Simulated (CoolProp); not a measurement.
A single-stage vapour-compression cycle with acetone: evaporating at 285.15 K (dew point), condensing at 313.15 K (bubble point), superheat 10 K, subcooling 0 K, compressor efficiency 0.7, no pressure losses. Each further row changes one setting.

The numbers come from the reference Helmholtz-energy equation of state, Lemmon 2006 in CoolProp. It is a short technical equation, of lower accuracy than the large ones.

| case | cooling COP | pressure ratio | discharge temperature (K) | refrigerating effect (kJ/kg) | volumetric capacity (kJ/m³) |
|---|---|---|---|---|---|
| as stated | 6.58 | 3.32 | 352.1 | 500 | 205 |
| evaporating temperature 290.15 K | 8.26 | 2.63 | 346.2 | 506 | 258 |
| condensing temperature 308.15 K | (withheld) | 2.73 | 342.8 | 511 | 209 |
| subcooling 5 K | 6.72 | 3.32 | 352.1 | 511 | 209 |
| superheat 20 K | (withheld) | 3.32 | 362.8 | (withheld) | 203 |
| compressor efficiency 0.6 | 5.64 | 3.32 | (withheld) | 500 | 205 |

### Question
Complete the blanks.

### Answer

- condensing temperature 308.15 K, cooling COP: 8.11
- superheat 20 K, cooling COP: 6.52
- superheat 20 K, refrigerating effect (kJ/kg): 514
- compressor efficiency 0.6, discharge temperature (K): 360.5
